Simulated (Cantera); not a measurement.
# Dilute partial oxidation

A perfectly stirred reactor is fed with 1.57 % C2H6, 0.236 % O2, 98.2 % N2, equivalence ratio 23, at 760 Torr; it is held at 1525 K, and followed from long to short residence time.

Model: GRI-Mech 3.0 (53 species, 325 reactions), integrated in Cantera. GRI-Mech 3.0 stops at C3 and has no aromatics, soot or wall deposition, so with more carbon than oxygen in the feed, carbon stays in small species such as C2H2 where larger ones or solid carbon would form.

| τ (s) | x C2H6 | x O2 | x H2O2 | x HO2 | x CH2O | x H2O |
|---|---|---|---|---|---|---|
| 14 | 1.95e-6 | 5.54e-6 | 4.58e-12 | 5.05e-10 | 1.03e-8 | 0.00138 |
| 5.6 | 4.38e-6 | 1.25e-5 | 9.80e-12 | 1.10e-9 | 2.54e-8 | 0.00176 |
| 2.3 | 9.25e-6 | 2.56e-5 | 1.95e-11 | 2.22e-9 | 5.60e-8 | 0.00200 |
| 0.94 | 1.86e-5 | 4.82e-5 | 3.76e-11 | 4.30e-9 | 1.13e-7 | 0.00211 |
| 0.38 | 3.59e-5 | 8.46e-5 | 7.11e-11 | 8.20e-9 | 2.14e-7 | 0.00213 |
| 0.16 | 6.51e-5 | 0.000138 | 1.29e-10 | 1.50e-8 | 3.82e-7 | 0.00209 |
| 0.064 | 0.000121 | 0.000222 | 2.42e-10 | 2.84e-8 | 7.18e-7 | 0.00199 |
| 0.026 | 0.000224 | 0.000348 | 4.49e-10 | 5.37e-8 | 1.40e-6 | 0.00181 |
| 0.011 | 0.000412 | 0.000520 | 8.11e-10 | 1.00e-7 | 2.78e-6 | 0.00158 |
| 0.0044 | 0.000818 | 0.000770 | 1.51e-9 | 1.99e-7 | 5.95e-6 | 0.00127 |
| 0.0018 | 0.00165 | 0.00109 | 2.61e-9 | 3.87e-7 | 1.23e-5 | 0.000959 |
x: mole fraction; the columns are a selection and need not sum to one.
